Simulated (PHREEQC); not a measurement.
PHREEQC input (Pitzer model, pitzer.dat):

```
SOLUTION 1
  temp 20
  units mol/kgw
  pH 7 charge
  Cl 3.6
  Mg 1.8
END
```

Output (species under 1e-10 mol/kgw left out):

```
Initial solution 1.

-----------------------------Solution composition------------------------------

	Elements           Molality       Moles

	Cl                3.600e+00   3.600e+00
	Mg                1.800e+00   1.800e+00

----------------------------Description of solution----------------------------

                                       pH  =   5.433      Charge balance
                                       pe  =   4.000
    Specific Conductance (µS/cm,  20°C)  = 106250
                        Density (g/cm³)  =   1.12528
                               Volume (L)  =   1.04097
                        Activity of water  =   0.868
                 Ionic strength (mol/kgw)  =   5.400e+00
                       Mass of water (kg)  =   1.000e+00
                 Total alkalinity (eq/kg)  =   2.970e-16
                       Temperature (°C)  =  20.00
                  Electrical balance (eq)  =   9.753e-14
 Percent error, 100*(Cat-|An|)/(Cat+|An|)  =   0.00
                               Iterations  =  11
                         Gamma iterations  =   5
                      Osmotic coefficient  =   1.45365
                         Density of water  =   0.99820
                                  Total H  = 1.110124e+02
                                  Total O  = 5.550622e+01

----------------------------Distribution of species----------------------------

                                                    MacInnes  MacInnes
                                MacInnes       Log       Log       Log    mole V
   Species          Molality    Activity  Molality  Activity     Gamma  cm³/mol

   H+              8.952e-07   3.686e-06    -6.048    -5.433     0.615      0.00
   OH-             2.407e-08   1.612e-09    -7.619    -8.793    -1.174      3.62
   H2O             5.551e+01   8.681e-01     1.744    -0.061     0.000     18.05
Cl            3.600e+00
   Cl-             3.600e+00   2.132e+00     0.556     0.329    -0.228     19.86
Mg            1.800e+00
   Mg+2            1.800e+00   4.327e+00     0.255     0.636     0.381    -17.95
   MgOH+           8.712e-07   1.015e-06    -6.060    -5.994     0.066     (0)

------------------------------Saturation indices-------------------------------

  Phase               SI** log IAP   log K(293 K,   1 atm)

  Bischofite       -3.73      0.93    4.65  MgCl2:6H2O
  Brucite          -6.01    -16.95  -10.94  Mg(OH)2
  H2O(g)           -1.70     -0.06    1.63  H2O
  MgCl2_2H2O      -13.81      1.17   14.98  MgCl2:2H2O
  MgCl2_4H2O       -6.03      1.05    7.08  MgCl2:4H2O

**For a gas, SI = log10(fugacity). Fugacity = pressure * phi / 1 atm.
  For ideal gases, phi = 1.
```

This is a speciation only: nothing precipitates in the calculation. Rows of some solids may be left out of the saturation table. The pe isn't typed and stays at its default of 4, so the indices of metals, sulfur and redox gases mean little.
